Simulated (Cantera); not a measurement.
Cantera with NASA thermochemical tables; ideal gases at 1 bar, condensed phases pure. Values are per mole of reaction as written; species without (g) are pure solids or liquids, kept so even where they would boil at 1 bar. VN, VO: taken at fixed stoichiometry.

### Question
Between 300 and 1275 K, where is each reaction favourable under standard conditions?
- 3 H2O2(g) + 2 VN = 4 O(g) + 2 NH3(g) + 2 VO
- 2 V + 3 H2(g) + 2 NO(g) = 2 NH3(g) + 2 VO

### Answer
- 3 H2O2(g) + 2 VN = 4 O(g) + 2 NH3(g) + 2 VO: ΔG° is 786 kJ at 300 K and 436 kJ at 1275 K; it stays positive (K < 1). ΔH° is 910 kJ and ΔS° 372 J/K at 1275 K.
- 2 V + 3 H2(g) + 2 NO(g) = 2 NH3(g) + 2 VO: ΔG° is -1016 kJ at 300 K and -606 kJ at 1275 K; it stays negative (K > 1). ΔH° is -1137 kJ and ΔS° -416 J/K at 1275 K.
